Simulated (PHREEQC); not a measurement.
K2CO3 is added in steps, without added water, to 1 kg of water holding 7.9 mmol/kgw HF, 0.061 mmol/kgw (CH3)4NF and 7.1 mmol/kgw H3PO4, at 25 °C. O2 is buffered at 0.21 atm. The system is closed to CO2. Nothing may precipitate in this run.

Base run: PHREEQC, ion-association model, wateq4f.dat. Each further column changes one thing. The table gives H3PO4 (mol/kgw).

```csv
K2CO3 added (mol),base,all activity coefficients set to 1,Davies equation for every ion,metal-ligand complexes left out,database phreeqc.dat
0,0.00283,0.00300,0.00282,0.00283,0.00284
0.0003333,0.00268,0.00284,0.00267,0.00268,0.00269
0.0006667,0.00253,0.00268,0.00251,0.00253,0.00253
0.001,0.00237,0.00251,0.00236,0.00237,0.00238
0.001167,0.00229,0.00243,0.00227,0.00229,0.00229
0.0015,0.00212,0.00225,0.00211,0.00212,0.00213
0.001833,0.00195,0.00207,0.00194,0.00195,0.00196
0.002167,0.00179,0.00190,0.00178,0.00179,0.00180
0.0025,0.00162,0.00172,0.00161,0.00162,0.00163
0.002833,0.00146,0.00154,0.00145,0.00146,0.00147
0.003,0.00138,0.00145,0.00137,0.00138,0.00139
0.003333,0.00122,0.00129,0.00121,0.00122,0.00123
0.003667,0.00107,0.00112,0.00106,0.00107,0.00108
0.004,0.000928,0.000971,0.000923,0.000928,0.000938
```

(CH3)4N+ isn't in the database: it is added as a free cation with an ion size of 4 Å. H3PO4, which wateq4f.dat lacks, is added to it with the constant of phreeqc.dat. phreeqc.dat and wateq4f.dat share most of their constants, so their agreement is no independent check.
